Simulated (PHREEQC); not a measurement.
Part of a PHREEQC output (ion-association model, wateq4f.dat) (species under 1e-09 mol/kgw left out):

```
Initial solution 1.

-----------------------------Solution composition------------------------------

	Elements           Molality       Moles

	C(4)              1.300e-03   1.300e-03
	Cl                6.800e-02   6.800e-02
	K                 1.300e-03   1.300e-03
	Li                6.800e-02   6.800e-02
	N(-3)             3.400e-04   3.400e-04

----------------------------Description of solution----------------------------

                                       pH  =   9.233      Charge balance
                                       pe  =   4.000
                        Activity of water  =   0.998
                 Ionic strength (mol/kgw)  =   6.966e-02
                       Mass of water (kg)  =   1.000e+00
                 Total alkalinity (eq/kg)  =   1.640e-03
                       Total CO2 (mol/kg)  =   1.300e-03
                       Temperature (°C)  =  25.00
                  Electrical balance (eq)  =  -4.070e-12
 Percent error, 100*(Cat-|An|)/(Cat+|An|)  =  -0.00
                               Iterations  =   7
                                  Total H  = 1.110148e+02
                                  Total O  = 5.551014e+01

----------------------------Distribution of species----------------------------

                                               Log       Log       Log    mole V
   Species          Molality    Activity  Molality  Activity     Gamma  cm³/mol

   OH-             2.165e-05   1.707e-05    -4.664    -4.768    -0.103     (0)
   H2O             5.551e+01   9.976e-01     1.744    -0.001     0.000     18.07
C(4)          1.300e-03
   HCO3-           1.128e-03   9.136e-04    -2.948    -3.039    -0.092     (0)
   CO3-2           1.704e-04   7.324e-05    -3.768    -4.135    -0.367     (0)
   CO2             1.185e-06   1.205e-06    -5.926    -5.919     0.007     (0)
Cl            6.800e-02
   Cl-             6.800e-02   5.374e-02    -1.167    -1.270    -0.102     (0)
K             1.300e-03
   K+              1.300e-03   1.027e-03    -2.886    -2.988    -0.102     (0)
Li            6.800e-02
   Li+             6.800e-02   5.546e-02    -1.167    -1.256    -0.089     (0)
N(-3)         3.400e-04
   NH4+            1.909e-04   1.531e-04    -3.719    -3.815    -0.096     (0)
   NH3             1.491e-04   1.491e-04    -3.826    -3.826     0.000     (0)

------------------------------Saturation indices-------------------------------

  Phase               SI** log IAP   log K(298 K,   1 atm)

  CO2(g)           -4.45     -5.92   -1.47  CO2
  H2(g)           -26.47    -29.62   -3.15  H2
  H2O(g)           -1.51     -0.00    1.51  H2O
  NH3(g)           -5.60     -3.83    1.77  NH3
  O2(g)           -30.26    -33.15   -2.89  O2

**For a gas, SI = log10(fugacity). Fugacity = pressure * phi / 1 atm.
  For ideal gases, phi = 1.
```

What share of the N does its main species hold, and what mean charge does dissolved N carry?

NH4+ holds 56 % of the N; over all its species the charge per N is 0.56.

No solid was allowed to form. Rows of some solids may be left out of the saturation table. The pe isn't typed and stays at its default of 4, so the indices of metals, sulfur and redox gases mean little.
